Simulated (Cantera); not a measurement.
Cantera run:

```python
import numpy as np
import cantera as ct

gas_names = [...]  # 151 gases of nasa_gas.yaml made of C, H, N, O, Si
cond_names = """
    C(gr) C6H6(L) C7H8(L) C8H18(L),n-octa H2O(s) H2O(L) Si(cr) Si(L) SiC(b) SiO2(Lqz) SiO2(hqz) SiO2(L)
    Si2N2O(s) Si3N4(a)
""".split()


# ... load() reads the species with a 1 bar reference pressure and builds the phases ...
atoms = {
    'SiO2': {'Si': 1, 'O': 2},
    'CO': {'C': 1, 'O': 1},
    'N2': {'N': 2},
    'CH4': {'C': 1, 'H': 4},
}
top_T = {'C(gr)': 4500, 'SiC(b)': 3050, 'Si2N2O(s)': 2100, 'Si3N4(a)': 2400}  # K; cautious upper limits of use, not melting points


# ... equilibrate(T, P, feed) seeds the gas with the atoms and calls Mixture.equilibrate('TP', solver="vcs", rtol=1e-11, max_steps=5000) ...
results = []
P = 400000  # Pa
for T in [1248, 1298, 1348, 1398, 1448, 1498, 1548, 1598, 1648, 1698, 1748, 1798]:
    for m in [0.86, 1.1, 1.5, 2, 2.7, 3.5, 4.6, 6.1]:
        feed = {'SiO2': 1, 'CO': m, 'N2': 5.7, 'CH4': 1.6}  # mol
        mix = equilibrate(T, P, feed)
        results.append((T, P, feed, dict(zip(mix.species_names, mix.species_moles))))

for T, P, feed, n in results:
    print(f"{T:7g} {feed['CO']:10.4g}  " + (" + ".join(c for c in cond_names if n.get(c, 0) > 1e-12) or "gas only"))
```

It prints:

```
   1248       0.86  C(gr) + SiO2(hqz)
   1248        1.1  C(gr) + SiO2(hqz)
   1248        1.5  C(gr) + SiO2(hqz)
   1248          2  C(gr) + SiO2(hqz)
   1248        2.7  C(gr) + SiO2(hqz)
   1248        3.5  C(gr) + SiO2(hqz)
   1248        4.6  C(gr) + SiO2(hqz)
   1248        6.1  C(gr) + SiO2(hqz)
   1298       0.86  C(gr) + SiO2(hqz)
   1298        1.1  C(gr) + SiO2(hqz)
   1298        1.5  C(gr) + SiO2(hqz)
   1298          2  C(gr) + SiO2(hqz)
   1298        2.7  C(gr) + SiO2(hqz)
   1298        3.5  C(gr) + SiO2(hqz)
   1298        4.6  C(gr) + SiO2(hqz)
   1298        6.1  C(gr) + SiO2(hqz)
   1348       0.86  C(gr) + SiO2(hqz)
   1348        1.1  C(gr) + SiO2(hqz)
   1348        1.5  C(gr) + SiO2(hqz)
   1348          2  C(gr) + SiO2(hqz)
   1348        2.7  C(gr) + SiO2(hqz)
   1348        3.5  C(gr) + SiO2(hqz)
   1348        4.6  C(gr) + SiO2(hqz)
   1348        6.1  C(gr) + SiO2(hqz)
   1398       0.86  C(gr) + SiO2(hqz)
   1398        1.1  C(gr) + SiO2(hqz)
   1398        1.5  C(gr) + SiO2(hqz)
   1398          2  C(gr) + SiO2(hqz)
   1398        2.7  C(gr) + SiO2(hqz)
   1398        3.5  C(gr) + SiO2(hqz)
   1398        4.6  C(gr) + SiO2(hqz)
   1398        6.1  C(gr) + SiO2(hqz)
   1448       0.86  C(gr) + SiO2(hqz) + Si2N2O(s)
   1448        1.1  C(gr) + SiO2(hqz)
   1448        1.5  C(gr) + SiO2(hqz)
   1448          2  C(gr) + SiO2(hqz)
   1448        2.7  C(gr) + SiO2(hqz)
   1448        3.5  C(gr) + SiO2(hqz)
   1448        4.6  C(gr) + SiO2(hqz)
   1448        6.1  C(gr) + SiO2(hqz)
   1498       0.86  C(gr) + SiO2(hqz) + Si2N2O(s)
   1498        1.1  C(gr) + SiO2(hqz) + Si2N2O(s)
   1498        1.5  C(gr) + SiO2(hqz)
   1498          2  C(gr) + SiO2(hqz)
   1498        2.7  C(gr) + SiO2(hqz)
   1498        3.5  C(gr) + SiO2(hqz)
   1498        4.6  C(gr) + SiO2(hqz)
   1498        6.1  C(gr) + SiO2(hqz)
   1548       0.86  C(gr) + SiO2(hqz) + Si2N2O(s)
   1548        1.1  C(gr) + SiO2(hqz) + Si2N2O(s)
   1548        1.5  C(gr) + SiO2(hqz) + Si2N2O(s)
   1548          2  C(gr) + SiO2(hqz) + Si2N2O(s)
   1548        2.7  C(gr) + SiO2(hqz)
   1548        3.5  C(gr) + SiO2(hqz)
   1548        4.6  C(gr) + SiO2(hqz)
   1548        6.1  C(gr) + SiO2(hqz)
   1598       0.86  C(gr) + Si2N2O(s)
   1598        1.1  C(gr) + Si2N2O(s)
   1598        1.5  C(gr) + Si2N2O(s)
   1598          2  C(gr) + Si2N2O(s)
   1598        2.7  C(gr) + SiO2(hqz) + Si2N2O(s)
   1598        3.5  C(gr) + SiO2(hqz) + Si2N2O(s)
   1598        4.6  C(gr) + SiO2(hqz)
   1598        6.1  C(gr) + SiO2(hqz)
   1648       0.86  C(gr) + Si2N2O(s)
   1648        1.1  C(gr) + Si2N2O(s)
   1648        1.5  C(gr) + Si2N2O(s)
   1648          2  C(gr) + Si2N2O(s)
   1648        2.7  C(gr) + Si2N2O(s)
   1648        3.5  C(gr) + Si2N2O(s)
   1648        4.6  C(gr) + Si2N2O(s)
   1648        6.1  C(gr) + SiO2(hqz) + Si2N2O(s)
   1698       0.86  C(gr) + Si2N2O(s)
   1698        1.1  C(gr) + Si2N2O(s)
   1698        1.5  C(gr) + Si2N2O(s)
   1698          2  C(gr) + Si2N2O(s)
   1698        2.7  C(gr) + Si2N2O(s)
   1698        3.5  C(gr) + Si2N2O(s)
   1698        4.6  C(gr) + Si2N2O(s)
   1698        6.1  C(gr) + Si2N2O(s)
   1748       0.86  C(gr) + Si2N2O(s)
   1748        1.1  C(gr) + Si2N2O(s)
   1748        1.5  C(gr) + Si2N2O(s)
   1748          2  C(gr) + Si2N2O(s)
   1748        2.7  C(gr) + Si2N2O(s)
   1748        3.5  C(gr) + Si2N2O(s)
   1748        4.6  C(gr) + Si2N2O(s)
   1748        6.1  C(gr) + Si2N2O(s)
   1798       0.86  C(gr) + Si2N2O(s)
   1798        1.1  C(gr) + Si2N2O(s)
   1798        1.5  C(gr) + Si2N2O(s)
   1798          2  C(gr) + Si2N2O(s)
   1798        2.7  C(gr) + Si2N2O(s)
   1798        3.5  C(gr) + Si2N2O(s)
   1798        4.6  C(gr) + Si2N2O(s)
   1798        6.1  C(gr) + Si2N2O(s)
```

These are equilibrium values from Cantera (NASA tables, ideal gas, pure condensed phases), not measurements of a reactor. N2 is the only nitrogen source here; it is nearly inert below about 1500 K, so the nitride shown seldom forms there in practice. Mutual solubility and eutectic melting of coexisting phases are not modelled. The tables hold silica as quartz up to 1696 K and as liquid above; real silica turns to tridymite and cristobalite and melts near 1996 K.
